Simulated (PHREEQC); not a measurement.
Part of a PHREEQC output (ion-association model, phreeqc.dat) (species under 1e-09 mol/kgw left out):

```
Initial solution 1.

-----------------------------Solution composition------------------------------

	Elements           Molality       Moles

	Al                1.700e-02   1.700e-02
	C(4)              4.300e-06   4.300e-06
	N(5)              5.100e-02   5.100e-02
	S(6)              1.000e+00   1.000e+00

----------------------------Description of solution----------------------------

                                       pH  =   0.116      Charge balance
                                       pe  =   4.000
    Specific Conductance (µS/cm,  55°C)  = 448011
                        Density (g/cm³)  =   1.04224
                               Volume (L)  =   1.05706
                        Activity of water  =   0.964
                 Ionic strength (mol/kgw)  =   1.127e+00
                       Mass of water (kg)  =   1.000e+00
                 Total alkalinity (eq/kg)  =  -2.000e+00
                       Total CO2 (mol/kg)  =   4.300e-06
                       Temperature (°C)  =  55.00
                  Electrical balance (eq)  =   3.192e-16
 Percent error, 100*(Cat-|An|)/(Cat+|An|)  =   0.00
                               Iterations  =  17
                                  Total H  = 1.130124e+02
                                  Total O  = 5.965923e+01

----------------------------Distribution of species----------------------------

                                               Log       Log       Log    mole V
   Species          Molality    Activity  Molality  Activity     Gamma  cm³/mol

   H+              1.050e+00   7.660e-01     0.021    -0.116    -0.137      0.00
   H2O             5.551e+01   9.642e-01     1.744    -0.016     0.000     18.28
Al            1.700e-02
   AlSO4+          9.547e-03   5.738e-03    -2.020    -2.241    -0.221     (0)
   Al+3            4.393e-03   2.572e-04    -2.357    -3.590    -1.233    -41.40
   Al(SO4)2-       1.698e-03   1.021e-03    -2.770    -2.991    -0.221     (0)
   AlHSO4+2        1.361e-03   5.647e-04    -2.866    -3.248    -0.382     (0)
   AlOH+2          1.238e-07   2.019e-08    -6.907    -7.695    -0.788    -27.34
C(4)          4.300e-06
   CO2             4.300e-06   5.574e-06    -5.367    -5.254     0.113     35.92
N(5)          5.100e-02
   NO3-            5.100e-02   2.689e-02    -1.292    -1.570    -0.278     32.37
S(6)          1.000e+00
   HSO4-           9.487e-01   7.614e-01    -0.023    -0.118    -0.096     42.46
   SO4-2           3.699e-02   4.956e-03    -1.432    -2.305    -0.873     21.23
   AlSO4+          9.547e-03   5.738e-03    -2.020    -2.241    -0.221     (0)
   Al(SO4)2-       1.698e-03   1.021e-03    -2.770    -2.991    -0.221     (0)
   AlHSO4+2        1.361e-03   5.647e-04    -2.866    -3.248    -0.382     (0)

------------------------------Saturation indices-------------------------------

  Phase               SI** log IAP   log K(328 K,   1 atm)

  Al(OH)3(a)      -12.31     -3.29    9.02  Al(OH)3
  CO2(g)           -3.50     -5.25   -1.75  CO2
  Gibbsite         -9.87     -3.29    6.58  Al(OH)3
  H2(g)            -8.36    -11.50   -3.14  H2
  H2O(g)           -0.83     -0.02    0.81  H2O
  O2(g)           -57.57    -60.62   -3.05  O2

**For a gas, SI = log10(fugacity). Fugacity = pressure * phi / 1 atm.
  For ideal gases, phi = 1.
```

**Question.** What share of the S does its main species hold, and what mean charge does dissolved S carry?

**Answer.** HSO4- holds 95 % of the S; over all its species the charge per S is -1.01.

This is a speciation only: nothing precipitates in the calculation. Ionic strength above about 0.7 mol/kgw puts this run outside the model's range. Complexes and solids missing from the database can't appear. At this temperature some constants are extrapolated from 25 °C, and those without enthalpy data are left unchanged. Rows of some solids may be left out of the saturation table. The pe isn't typed and stays at its default of 4, so the indices of metals, sulfur and redox gases mean little. Solids whose constants lack an enthalpy keep their 25 °C log K in the table.
